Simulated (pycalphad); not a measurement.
An equivalent pycalphad script:

```python
from pycalphad import Database, equilibrium, calculate, variables as v
import numpy as np
db = Database('COST507.tdb')
comps = ['SI', 'TI', 'VA']
phases = ['BCC_A2', 'DIAMOND_A4', 'HCP_A3', 'LIQUID', 'SI2TI', 'SI3TI5', 'SI4TI5', 'SITI', 'SITI3']
eq = equilibrium(db, comps, phases, {v.X('TI'): 0.5333, v.T: np.arange(2600, 499, -40), v.P: 101325, v.N: 1}, output=['HM', 'SM'])
```

CALPHAD calculation (pycalphad, COST 507 light-alloy database (1999)), 1 atm. These are 1990s assessments: newer ones move some temperatures and phases. Phase fractions are per mole of atoms. Diffusion is slow at the low end, where real alloys seldom reach equilibrium.

Results at three of the temperatures:

```
T = 1760.00 K, P = 101325 Pa, N = 1 mol of atoms
G = -161864 J/mol, H = -34711 J/mol, S = 72.25 J/(mol K)  (SER reference)
chemical potentials (J/mol): Si -109269, Ti -207891
phase             fraction      x(Si)      x(Ti)
SI4TI5              0.5994     0.4444     0.5556
SITI                0.4006     0.5000     0.5000
```

```
T = 680.00 K, P = 101325 Pa, N = 1 mol of atoms
G = -97861 J/mol, H = -68660 J/mol, S = 42.94 J/(mol K)  (SER reference)
chemical potentials (J/mol): Si -70292, Ti -121986
phase             fraction      x(Si)      x(Ti)
SI4TI5              0.5994     0.4444     0.5556
SITI                0.4006     0.5000     0.5000
```

```
T = 520.00 K, P = 101325 Pa, N = 1 mol of atoms
G = -91543 J/mol, H = -72944 J/mol, S = 35.77 J/(mol K)  (SER reference)
chemical potentials (J/mol): Si -67319, Ti -112742
phase             fraction      x(Si)      x(Ti)
SI4TI5              0.5994     0.4444     0.5556
SITI                0.4006     0.5000     0.5000
```

Changes of the phase set, refined by bisection:

| T (°C) | phases above | phases below |
|---|---|---|
| 1993.3 | LIQUID | LIQUID + SI3TI5 |
| 1919.5 | LIQUID + SI3TI5 | LIQUID + SI4TI5 |
| 1569.7 | LIQUID + SI4TI5 | SI4TI5 + SITI |

Database names, with the compositions (at.%) that they take in these runs: SI3TI5: Ti 60 Si 39; SI4TI5: Ti 56 Si 44; SITI: Si 50 Ti 50.
